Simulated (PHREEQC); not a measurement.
Predominance of Cu at 25 °C: total Cu 6e-06 mol/kgw, in an inert sodium salt; pH is set by adding NaOH or an inert acid, and the ionic strength runs from 0.0010 to 0.53 mol/kgw over the map. No CO2 enters from the air. The second axis is log10 of total C(4) in mol/kgw; Cu is present as Cu(2), under 0.21 atm of O2. Solids allowed: Tenorite, Malachite. Others were left out.  Each point names the form that holds most of the Cu.

Computed with PHREEQC (ion-association model, wateq4f.dat).

Problem. Which form predominates at each of these points? (1) pH 7.75, log total C(4) -6; (2) pH 4.75, log total C(4) -2.67; (3) pH 10, log total C(4) -1.42; (4) pH 5.5, log total C(4) -3.5.

Solution. (1) Tenorite (solid); (2) Cu+2; (3) Tenorite (solid); (4) Cu+2.

Phases and species missing from the database can't appear, and slow reactions may keep a real system off this map.
